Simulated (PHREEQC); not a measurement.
PHREEQC input (ion-association model, wateq4f.dat):

```
SOLUTION 1
  temp 60
  units mol/kgw
  pH 7 charge
  S(6) 0.267
  Fe(2) 0.037
  Cl 0.01
  Ni 0.005
END
```

Output (species under 1e-10 mol/kgw left out):

```
Initial solution 1.

-----------------------------Solution composition------------------------------

	Elements           Molality       Moles

	Cl                1.000e-02   1.000e-02
	Fe(2)             3.700e-02   3.700e-02
	Ni                5.000e-03   5.000e-03
	S(6)              2.670e-01   2.670e-01

----------------------------Description of solution----------------------------

                                       pH  =   0.776      Charge balance
                                       pe  =   4.000
                        Activity of water  =   0.991
                 Ionic strength (mol/kgw)  =   3.157e-01
                       Mass of water (kg)  =   1.000e+00
                 Total alkalinity (eq/kg)  =  -4.600e-01
                       Temperature (°C)  =  60.00
                  Electrical balance (eq)  =   3.747e-16
 Percent error, 100*(Cat-|An|)/(Cat+|An|)  =   0.00
                               Iterations  =  11
                                  Total H  = 1.114724e+02
                                  Total O  = 5.657422e+01

----------------------------Distribution of species----------------------------

                                               Log       Log       Log    mole V
   Species          Molality    Activity  Molality  Activity     Gamma  cm³/mol

   H+              2.178e-01   1.676e-01    -0.662    -0.776    -0.114      0.00
   H2O             5.551e+01   9.912e-01     1.744    -0.004     0.000     18.32
Cl            1.000e-02
   Cl-             9.912e-03   6.544e-03    -2.004    -2.184    -0.180     (0)
   FeCl+           6.325e-05   4.394e-05    -4.199    -4.357    -0.158     (0)
   NiCl+           2.398e-05   1.719e-05    -4.620    -4.765    -0.145     (0)
   NiCl2           3.797e-07   4.083e-07    -6.421    -6.389     0.032     (0)
Fe(2)         3.700e-02
   Fe+2            1.835e-02   4.864e-03    -1.736    -2.313    -0.577     (0)
   FeHSO4+         1.277e-02   9.150e-03    -1.894    -2.039    -0.145     (0)
   FeSO4           5.817e-03   6.255e-03    -2.235    -2.204     0.032     (0)
   FeCl+           6.325e-05   4.394e-05    -4.199    -4.357    -0.158     (0)
   FeOH+           1.360e-10   9.451e-11    -9.866   -10.025    -0.158     (0)
Ni            5.000e-03
   Ni+2            3.963e-03   1.045e-03    -2.402    -2.981    -0.579     (0)
   NiSO4           1.012e-03   1.088e-03    -2.995    -2.963     0.032     (0)
   NiCl+           2.398e-05   1.719e-05    -4.620    -4.765    -0.145     (0)
   Ni(SO4)2-2      6.902e-07   1.821e-07    -6.161    -6.740    -0.579     (0)
   NiCl2           3.797e-07   4.083e-07    -6.421    -6.389     0.032     (0)
S(6)          2.670e-01
   HSO4-           2.294e-01   1.565e-01    -0.639    -0.806    -0.166     (0)
   SO4-2           1.802e-02   4.078e-03    -1.744    -2.390    -0.645     (0)
   FeHSO4+         1.277e-02   9.150e-03    -1.894    -2.039    -0.145     (0)
   FeSO4           5.817e-03   6.255e-03    -2.235    -2.204     0.032     (0)
   NiSO4           1.012e-03   1.088e-03    -2.995    -2.963     0.032     (0)
   Ni(SO4)2-2      6.902e-07   1.821e-07    -6.161    -6.740    -0.579     (0)

------------------------------Saturation indices-------------------------------

  Phase               SI** log IAP   log K(333 K,   1 atm)

  Bunsenite       -12.04     -1.43   10.61  NiO
  H2(g)            -9.55    -12.84   -3.29  H2
  H2O(g)           -0.70     -0.00    0.70  H2O
  Melanterite      -2.86     -4.73   -1.87  FeSO4:7H2O
  Morenosite       -3.26     -5.40   -2.13  NiSO4:7H2O
  Ni(OH)2         -14.58     -1.44   13.14  Ni(OH)2
  Ni4(OH)6SO4     -41.68     -9.68   32.00  Ni4(OH)6SO4
  O2(g)           -53.54    -56.60   -3.06  O2
  Retgersite       -3.44     -5.39   -1.96  NiSO4:6H2O

**For a gas, SI = log10(fugacity). Fugacity = pressure * phi / 1 atm.
  For ideal gases, phi = 1.
```

This is a speciation only: nothing precipitates in the calculation. Species that the database lacks are ignored. At this temperature some constants are extrapolated from 25 °C, and those without enthalpy data are left unchanged. Rows of some solids may be left out of the saturation table. The pe isn't typed and stays at its default of 4, so the indices of metals, sulfur and redox gases mean little. Solids whose constants lack an enthalpy keep their 25 °C log K in the table.
